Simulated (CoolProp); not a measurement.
The fluid at 399.51 K and 4.25 MPa (stagnation) flows isentropically through a choked orifice. The same conditions are run with several fluids, on thermodynamics alone (safety and materials aside).

Model: reference Helmholtz-energy equation of state of each fluid (R507A: Lemmon 2003; R1234ze(E): Thol 2016; R115: Lemmon 2016; R227EA: Lemmon 2016; normal hydrogen: Leachman 2009), in CoolProp. Blends and air are pseudo-pure fits.

```json
[
 {"fluid": "R507A", "throat to inlet pressure ratio": "0.614", "mass flux (kg/(m² s))": "16200", "throat temperature (K)": "376.2"},
 {"fluid": "R1234ze(E)", "throat to inlet pressure ratio": "0.662", "mass flux (kg/(m² s))": "19500", "throat temperature (K)": "375.0"},
 {"fluid": "R115", "throat to inlet pressure ratio": "0.640", "mass flux (kg/(m² s))": "20800", "throat temperature (K)": "379.1"},
 {"fluid": "R227EA", "throat to inlet pressure ratio": "0.701", "mass flux (kg/(m² s))": "25000", "throat temperature (K)": "381.3"},
 {"fluid": "normal hydrogen", "throat to inlet pressure ratio": "0.525", "mass flux (kg/(m² s))": "2260", "throat temperature (K)": "332.3"}
]
```
